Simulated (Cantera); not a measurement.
Input: 1 mol SiCl4, a varied amount of CH4, 1.8 mol H2, held at 10000 Pa.

These are equilibrium values from Cantera (NASA tables, ideal gas, pure condensed phases), not measurements of a reactor. Candidate condensed phases: C, C6H6, C7H8, C8H18, Si, SiC; 109 gas species. The tables' values for SiCl3 are old estimates. Equilibrium is a limit: real reactors are often held back by kinetics, nucleation or transport.

Problem. What condenses at these points (T in °C, n(CH4) in mol): (1325, 0.87); (1425, 0.87); (1725, 1.8); (1525, 2.5); (1475, 0.3)?

Solution. 
```csv
T (°C),n(CH4) in mol,condensed phases,Si condensed (%)
1325,0.87,C + SiC,67.0
1425,0.87,C + SiC,63.6
1725,1.8,C + SiC,62.4
1525,2.5,C + SiC,79.3
1475,0.3,SiC,30.0
```
